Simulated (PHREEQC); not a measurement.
Part of a PHREEQC output (ion-association model, phreeqc.dat) (species under 1e-09 mol/kgw left out):

```
Initial solution 1.

-----------------------------Solution composition------------------------------

	Elements           Molality       Moles

	Ca                7.700e-05   7.700e-05
	Cd                2.500e-05   2.500e-05
	Cl                2.800e-04   2.800e-04
	F                 4.700e-04   4.700e-04
	Na                5.460e-04   5.460e-04

----------------------------Description of solution----------------------------

                                       pH  =   7.144      Charge balance
                                       pe  =   4.000
    Specific Conductance (µS/cm,  20°C)  = 74
                        Density (g/cm³)  =   0.99824
                               Volume (L)  =   1.00180
                        Activity of water  =   1.000
                 Ionic strength (mol/kgw)  =   8.505e-04
                       Mass of water (kg)  =   1.000e+00
                 Total alkalinity (eq/kg)  =   7.713e-17
                       Temperature (°C)  =  20.00
                  Electrical balance (eq)  =   7.179e-13
 Percent error, 100*(Cat-|An|)/(Cat+|An|)  =   0.00
                               Iterations  =   3
                                  Total H  = 1.110124e+02
                                  Total O  = 5.550622e+01

----------------------------Distribution of species----------------------------

                                               Log       Log       Log    mole V
   Species          Molality    Activity  Molality  Activity     Gamma  cm³/mol

   OH-             9.849e-08   9.530e-08    -7.007    -7.021    -0.014     -4.33
   H+              7.411e-08   7.183e-08    -7.130    -7.144    -0.014      0.00
   H2O             5.551e+01   1.000e+00     1.744    -0.000     0.000     18.05
Ca            7.700e-05
   Ca+2            7.700e-05   6.766e-05    -4.114    -4.170    -0.056    -18.21
Cd            2.500e-05
   Cd+2            2.429e-05   2.131e-05    -4.615    -4.671    -0.057    -19.02
   CdCl+           5.592e-07   5.412e-07    -6.252    -6.267    -0.014      4.44
   CdF+            1.260e-07   1.220e-07    -6.900    -6.914    -0.014     (0)
   CdOH+           1.749e-08   1.693e-08    -7.757    -7.771    -0.014     (0)
   CdOHCl          2.792e-09   2.792e-09    -8.554    -8.554     0.000     (0)
Cl            2.800e-04
   Cl-             2.794e-04   2.704e-04    -3.554    -3.568    -0.014     17.90
   CdCl+           5.592e-07   5.412e-07    -6.252    -6.267    -0.014      4.44
   CdOHCl          2.792e-09   2.792e-09    -8.554    -8.554     0.000     (0)
F             4.700e-04
   F-              4.697e-04   4.545e-04    -3.328    -3.342    -0.014     -1.39
   NaF             1.382e-07   1.382e-07    -6.860    -6.860     0.000      7.06
   CdF+            1.260e-07   1.220e-07    -6.900    -6.914    -0.014     (0)
   HF              4.478e-08   4.479e-08    -7.349    -7.349     0.000     12.26
Na            5.460e-04
   Na+             5.459e-04   5.284e-04    -3.263    -3.277    -0.014     -1.76
   NaF             1.382e-07   1.382e-07    -6.860    -6.860     0.000      7.06

------------------------------Saturation indices-------------------------------

  Phase               SI** log IAP   log K(293 K,   1 atm)

  Cd(OH)2          -4.03      9.62   13.65  Cd(OH)2
  Fluorite         -0.19    -10.85  -10.66  CaF2
  H2(g)           -22.33    -25.42   -3.09  H2
  H2O(g)           -1.63     -0.00    1.63  H2O
  Halite           -8.41     -6.85    1.57  NaCl
  O2(g)           -40.34    -43.19   -2.85  O2

**For a gas, SI = log10(fugacity). Fugacity = pressure * phi / 1 atm.
  For ideal gases, phi = 1.
```

Problem. What share of the Cd does its main species hold, and what mean charge does dissolved Cd carry?

Solution. Cd+2 holds 97 % of the Cd; over all its species the charge per Cd is 1.97.

This is a speciation only: nothing precipitates in the calculation. Complexes and solids missing from the database can't appear. Rows of some solids may be left out of the saturation table. The pe isn't typed and stays at its default of 4, so the indices of metals, sulfur and redox gases mean little.
